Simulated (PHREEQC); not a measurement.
A made-up water analysis in mg/L, 25 °C, pH 6.39, pe 12.6: Na 276; K 0.000747; Ca 229; Mg 146; Cl 757; S(6) as SO4 391; Alkalinity as HCO3 407; Ba 2.75; Cd 7.07; B 3.38.

Valence states are taken as typed.

All values are PHREEQC results (ion-association model, wateq4f.dat), not measurements.

Precipitation was switched off in this run.

### Question
Predict the ionic strength.

### Answer
ionic strength 0.0455 mol/kgw.

### Question
In which forms is Ca present?

### Answer
Ca+2 86 %, CaSO4 10 %, CaHCO3+ 3.3 % of the Ca.

Examples of supersaturated solids here: Barite, Otavite. Others may be too.
